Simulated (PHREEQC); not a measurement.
1.3 g of hydrous ferric oxide (600 m²/g; 0.2 weak and 0.005 strong sites per Fe, Dzombak-Morel constants, diffuse double layer) in 1 kg of water with 0.1 mol/kgw of an inert sodium salt, at 25 °C; the pH is set by adding NaOH or the inert anion's acid. Oxygen alone is held at its pressure in air (log pO2 = -0.68). CO2 from the air is kept out. Nothing may precipitate in this run.

Base run: PHREEQC, ion-association model, wateq4f.dat. Each further column changes one thing. The table gives surface charge σ (C/m²).

| pH | base | background salt from 0.1 to 0.01 mol/kgw | oxide from 1.3 to 6.5 g/kgw | 0.0019 mol/kgw NaAsO2 added |
|---|---|---|---|---|
| 4 | 0.321 | 0.220 | 0.323 | 0.151 |
| 5 | 0.215 | 0.115 | 0.217 | 0.116 |
| 5.5 | 0.159 | 0.077 | 0.160 | 0.095 |
| 6.5 | 0.074 | 0.030 | 0.074 | 0.051 |
| 7.5 | 0.022 | 0.008 | 0.022 | 0.017 |
| 8.5 | -0.014 | -0.005 | -0.014 | -0.011 |
| 9 | -0.034 | -0.013 | -0.034 | -0.025 |
| 10 | -0.094 | -0.041 | -0.094 | -0.065 |
